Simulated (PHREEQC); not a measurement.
Silver or lead bath (model solution)

Solution (25 °C): 0.00017 mol/kgw PbCl2 and 0.00034 mol/kgw NiSO4. Closed to the air; pH follows from the charge balance.

The numbers come from PHREEQC with the ion-association model, wateq4f.dat.

Question: Give the saturation index SI = log(IAP/K) of Litharge (PbO), Morenosite (NiSO4:7H2O), Pb(OH)2 (Pb(OH)2), Larnakite (PbO:PbSO4), before anything precipitates. Which could form?

Answer: Litharge -5.01; Morenosite -4.80; Pb(OH)2 -0.44; Larnakite +0.49. Supersaturated: Larnakite. (pH 5.81.)

A positive SI says that a solid can form, not how fast.
